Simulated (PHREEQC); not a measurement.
Part of a PHREEQC output (ion-association model, phreeqc.dat) (species under 1e-09 mol/kgw left out):

```
Initial solution 1.

-----------------------------Solution composition------------------------------

	Elements           Molality       Moles

	C(4)              4.800e-05   4.800e-05
	Cl                1.851e-01   1.851e-01
	K                 1.100e-03   1.100e-03
	Mg                9.200e-02   9.200e-02
	Na                4.800e-05   4.800e-05

----------------------------Description of solution----------------------------

                                       pH  =   7.318      Charge balance
                                       pe  =   4.000
    Specific Conductance (µS/cm,  20°C)  = 14718
                        Density (g/cm³)  =   1.00552
                               Volume (L)  =   1.00331
                        Activity of water  =   0.995
                 Ionic strength (mol/kgw)  =   2.771e-01
                       Mass of water (kg)  =   1.000e+00
                 Total alkalinity (eq/kg)  =   4.800e-05
                       Total CO2 (mol/kg)  =   4.800e-05
                       Temperature (°C)  =  20.00
                  Electrical balance (eq)  =   2.194e-17
 Percent error, 100*(Cat-|An|)/(Cat+|An|)  =   0.00
                               Iterations  =   5
                                  Total H  = 1.110125e+02
                                  Total O  = 5.550636e+01

----------------------------Distribution of species----------------------------

                                               Log       Log       Log    mole V
   Species          Molality    Activity  Molality  Activity     Gamma  cm³/mol

   OH-             2.078e-07   1.418e-07    -6.682    -6.848    -0.166     -3.58
   H+              6.111e-08   4.806e-08    -7.214    -7.318    -0.104      0.00
   H2O             5.551e+01   9.953e-01     1.744    -0.002     0.000     18.05
C(4)          4.800e-05
   HCO3-           3.301e-05   2.404e-05    -4.481    -4.619    -0.138     25.40
   MgHCO3+         1.177e-05   8.189e-06    -4.929    -5.087    -0.158      5.58
   CO2             2.623e-06   2.796e-06    -5.581    -5.553     0.028     34.19
   MgCO3           5.185e-07   5.527e-07    -6.285    -6.258     0.028    -17.08
   CO3-2           7.496e-08   2.106e-08    -7.125    -7.677    -0.551     -3.75
Cl            1.851e-01
   Cl-             1.851e-01   1.284e-01    -0.733    -0.892    -0.159     18.35
K             1.100e-03
   K+              1.100e-03   7.578e-04    -2.959    -3.120    -0.162      9.23
Mg            9.200e-02
   Mg+2            9.199e-02   2.969e-02    -1.036    -1.527    -0.491    -20.66
   MgHCO3+         1.177e-05   8.189e-06    -4.929    -5.087    -0.158      5.58
   MgOH+           1.883e-06   1.411e-06    -5.725    -5.851    -0.126     (0)
   MgCO3           5.185e-07   5.527e-07    -6.285    -6.258     0.028    -17.08
Na            4.800e-05
   Na+             4.800e-05   3.529e-05    -4.319    -4.452    -0.134     -1.10

------------------------------Saturation indices-------------------------------

  Phase               SI** log IAP   log K(293 K,   1 atm)

  CO2(g)           -4.15     -5.55   -1.41  CO2
  H2(g)           -22.68    -25.76   -3.09  H2
  H2O(g)           -1.64     -0.00    1.63  H2O
  Halite           -6.91     -5.34    1.57  NaCl
  O2(g)           -39.64    -42.50   -2.85  O2
  Sylvite          -4.89     -4.01    0.87  KCl

**For a gas, SI = log10(fugacity). Fugacity = pressure * phi / 1 atm.
  For ideal gases, phi = 1.
```

What share of the C does its main species hold, and what mean charge does dissolved C carry?

HCO3- holds 69 % of the C; over all its species the charge per C is -0.45.

No solid was allowed to form. Rows of some solids may be left out of the saturation table. The pe isn't typed and stays at its default of 4, so the indices of metals, sulfur and redox gases mean little.
